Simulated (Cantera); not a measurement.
Standard-state values (1 bar) from the NASA 1993 polynomials, evaluated with Cantera. Values are per mole of reaction as written; species without (g) are pure solids or liquids, kept so even where they would boil at 1 bar.

2 NH₃(g) + 3 HgO → 3 H₂O(g) + 3 Hg + 2 N(g)

```tsv
T (K)	ΔH° (kJ)	ΔS° (J/K)	ΔG° (kJ)	log10 K
300	584.2	504.9	432.7	-75.33
598	(withheld)	(withheld)	(withheld)	(withheld)
648	582.5	503.6	256.1	-20.65
698	581.1	501.6	231.0	-17.29
748	(withheld)	(withheld)	(withheld)	(withheld)
798	(withheld)	(withheld)	(withheld)	(withheld)
```

### Question
What belongs in the gaps?

### Answer

- 598, ΔH° (kJ): 583.7
- 598, ΔS° (J/K): 505.5
- 598, ΔG° (kJ): 281.4
- 598, log10 K: -24.58
- 748, ΔH° (kJ): 579.6
- 748, ΔS° (J/K): 499.5
- 748, ΔG° (kJ): 206.0
- 748, log10 K: -14.38
- 798, ΔH° (kJ): 577.9
- 798, ΔS° (J/K): 497.3
- 798, ΔG° (kJ): 181.1
- 798, log10 K: -11.85
